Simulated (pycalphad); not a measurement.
**Effect of Si content in Al-Si-Cu**

Source of the numbers: pycalphad with the COST 507 light-alloy database (1999); pressure 1 atm. The data set is of 1999 and partly superseded. The system is extrapolated from its subsystems; higher-order compounds may be missing. Phase fractions are per mole of atoms.

```csv
alloy,liquidus (K),first solid,solidus (K),phases at 525 K
Al-1.14Si-3.27Cu (at.%),907,fcc,785,"fcc 0.89, ALCU_THETA 0.10, diamond (Si) 0.01"
Al-1.52Si-3.27Cu (at.%),904,fcc,785,"fcc 0.89, ALCU_THETA 0.10, diamond (Si) 0.01"
Al-2.28Si-3.27Cu (at.%),900,fcc,785,"fcc 0.88, ALCU_THETA 0.10, diamond (Si) 0.02"
Al-4.56Si-3.27Cu (at.%),885,fcc,785,"fcc 0.86, ALCU_THETA 0.10, diamond (Si) 0.05"
Al-6.08Si-3.27Cu (at.%),874,fcc,785,"fcc 0.84, ALCU_THETA 0.10, diamond (Si) 0.06"
```

Database names, with the compositions (at.%) that they take in these runs: ALCU_THETA: Al 67 Cu 32.
